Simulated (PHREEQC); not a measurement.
PHREEQC input (ion-association model, wateq4f.dat):

```
SOLUTION 1
  temp 70
  units mol/kgw
  pH 7 charge
  S(6) 0.0252
  Cu(2) 0.0252
  Cl 0.085
  K 0.085
END
```

Output (species under 1e-12 mol/kgw left out):

```
Initial solution 1.

-----------------------------Solution composition------------------------------

	Elements           Molality       Moles

	Cl                8.500e-02   8.500e-02
	Cu(2)             2.520e-02   2.520e-02
	K                 8.500e-02   8.500e-02
	S(6)              2.520e-02   2.520e-02

----------------------------Description of solution----------------------------

                                       pH  =   4.351      Charge balance
                                       pe  =   4.000
                        Activity of water  =   0.997
                 Ionic strength (mol/kgw)  =   1.418e-01
                       Mass of water (kg)  =   1.000e+00
                 Total alkalinity (eq/kg)  =   1.184e-14
                       Temperature (°C)  =  70.00
                  Electrical balance (eq)  =  -1.724e-12
 Percent error, 100*(Cat-|An|)/(Cat+|An|)  =  -0.00
                               Iterations  =   7
                                  Total H  = 1.110127e+02
                                  Total O  = 5.560716e+01

----------------------------Distribution of species----------------------------

                                               Log       Log       Log    mole V
   Species          Molality    Activity  Molality  Activity     Gamma  cm³/mol

   H+              5.590e-05   4.458e-05    -4.253    -4.351    -0.098      0.00
   OH-             4.818e-09   3.446e-09    -8.317    -8.463    -0.146     (0)
   H2O             5.551e+01   9.965e-01     1.744    -0.002     0.000     18.43
Cl            8.500e-02
   Cl-             7.830e-02   5.627e-02    -1.106    -1.250    -0.143     (0)
   CuCl+           6.292e-03   4.564e-03    -2.201    -2.341    -0.139     (0)
   CuCl2           2.037e-04   2.105e-04    -3.691    -3.677     0.014     (0)
   CuCl3-          1.158e-07   8.401e-08    -6.936    -7.076    -0.139     (0)
   CuCl4-2         1.916e-10   5.858e-11    -9.718   -10.232    -0.515     (0)
Cu(2)         2.520e-02
   Cu+2            1.334e-02   4.442e-03    -1.875    -2.352    -0.478     (0)
   CuCl+           6.292e-03   4.564e-03    -2.201    -2.341    -0.139     (0)
   CuSO4           5.222e-03   5.395e-03    -2.282    -2.268     0.014     (0)
   CuCl2           2.037e-04   2.105e-04    -3.691    -3.677     0.014     (0)
   Cu2(OH)2+2      6.863e-05   2.093e-05    -4.164    -4.679    -0.516     (0)
   CuOH+           1.369e-06   9.929e-07    -5.864    -6.003    -0.139     (0)
   CuCl3-          1.158e-07   8.401e-08    -6.936    -7.076    -0.139     (0)
   Cu(OH)2         4.488e-08   4.637e-08    -7.348    -7.334     0.014     (0)
   CuCl4-2         1.916e-10   5.858e-11    -9.718   -10.232    -0.515     (0)
K             8.500e-02
   K+              8.015e-02   5.760e-02    -1.096    -1.240    -0.143     (0)
   KSO4-           4.846e-03   3.636e-03    -2.315    -2.439    -0.125     (0)
S(6)          2.520e-02
   SO4-2           1.505e-02   4.541e-03    -1.822    -2.343    -0.520     (0)
   CuSO4           5.222e-03   5.395e-03    -2.282    -2.268     0.014     (0)
   KSO4-           4.846e-03   3.636e-03    -2.315    -2.439    -0.125     (0)
   HSO4-           8.282e-05   6.085e-05    -4.082    -4.216    -0.134     (0)

------------------------------Saturation indices-------------------------------

  Phase               SI** log IAP   log K(343 K,   1 atm)

  Antlerite        -0.29      8.00    8.29  Cu3(OH)4SO4
  Atacamite         1.55      7.09    5.54  Cu2(OH)3Cl
  Brochantite      -1.00     14.34   15.34  Cu4(OH)6SO4
  Chalcanthite     -2.20     -4.70   -2.50  CuSO4:5H2O
  Cu(OH)2          -0.83      6.35    7.17  Cu(OH)2
  CuOCuSO4         -6.46      1.65    8.11  CuO:CuSO4
  CuSO4            -5.96     -4.70    1.27  CuSO4
  H2(g)           -16.70    -20.02   -3.32  H2
  H2O(g)           -0.50     -0.00    0.50  H2O
  Langite           1.36     14.34   12.98  Cu4(OH)6SO4:H2O
  Melanothallite   -7.40     -4.85    2.55  CuCl2
  O2(g)           -36.63    -39.72   -3.09  O2
  Tenorite          0.19      6.35    6.16  CuO

**For a gas, SI = log10(fugacity). Fugacity = pressure * phi / 1 atm.
  For ideal gases, phi = 1.
```

No solid was allowed to form. The solution is supersaturated, for example in Atacamite, Tenorite (slow to form), so a real one may precipitate; this is no full list. Complexes and solids missing from the database can't appear. At this temperature some constants are extrapolated from 25 °C, and those without enthalpy data are left unchanged. Rows of some solids may be left out of the saturation table. The pe isn't typed and stays at its default of 4, so the indices of metals, sulfur and redox gases mean little. Solids whose constants lack an enthalpy keep their 25 °C log K in the table.
